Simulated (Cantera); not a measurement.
Charge: 1 mol NiS, 170 mol H2, 2.6 mol N2.

Method: chemical equilibrium by Gibbs-energy minimisation in Cantera with the NASA 1993 tables (ideal gas, pure condensed phases). Candidate condensed phases: Ni, NiS, NiS2, Ni3S2, Ni3S4, S; 17 gas species. Metal and sulfide melt together well below either melting point, which pure phases cannot show. Mutual solubility and eutectic melting of coexisting phases are not modelled. The numbers say what is thermodynamically allowed, not how fast it happens.

Stable condensed phases, one row left out:

```
T in °C \ P in Pa
              10      32     100     320    1000    3200   10000   32000  100000  320000 1000000
   1677        A       A       A       A       A       B       B       B       B       B       B
   1577        A       A       A       A       B       B       B       B       B       B       B
   1477        A       A       A       B       B       B       B       B       B       B       B
   1377        A       B       B       B       B       B       B       B       B       B       B
   1177        B       B       B       B       B       B       B       B       B       B       B
   1077        B       B       B       B       B       B       B       B       B       B       B
    977        B       B       B       B       B       B       B       B       B       B       B
    877        B       B       B       B       B       B       B       B       B       B       B
    777        C       C       C       C       C       C       C       C       C       C       C
    677        C       C       C       C       C       C       C       C       C       C       C
    577        D       D       D       D       D       D       D       D       D       D       D
    477        D       D       D       D       D       D       D       D       D       D       D
```

A: gas only; B: Ni; C: Ni + Ni3S2; D: Ni3S2.

**Question.** Give the row for 1277 °C.

**Answer.** 10: Ni; 32: Ni; 100: Ni; 320: Ni; 1000: Ni; 3200: Ni; 10000: Ni; 32000: Ni; 100000: Ni; 320000: Ni; 1000000: Ni.
